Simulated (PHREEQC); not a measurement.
0.018 mol of Quartz (SiO2) reacts with 1 kg of water at 25 °C by the database's rate law, with 61 m² per mol, salt factor 1. O2 is buffered at 0.21 atm. No CO2 enters from the air. Precipitation was switched off in this run.

Base run: PHREEQC, ion-association model, phreeqc.dat. Each further column changes one thing. The table gives pH.

| time (s) | base | surface area ten times larger | temperature from 25 to 40 °C |
|---|---|---|---|
| 3.75e7 | 6.99 | 6.97 | 6.76 |
| 1.12e8 | 6.99 | 6.94 | 6.74 |
| 1.50e8 | 6.99 | 6.92 | 6.74 |
| 2.25e8 | 6.98 | 6.90 | 6.72 |
| 3.00e8 | 6.98 | 6.88 | 6.71 |
| 3.38e8 | 6.98 | 6.87 | 6.71 |
| 4.12e8 | 6.97 | 6.86 | 6.70 |
| 4.88e8 | 6.97 | 6.85 | 6.69 |
| 5.25e8 | 6.96 | 6.84 | 6.69 |
| 6.00e8 | 6.96 | 6.84 | 6.68 |

 At this temperature some constants are extrapolated from 25 °C, and those without enthalpy data are left unchanged.
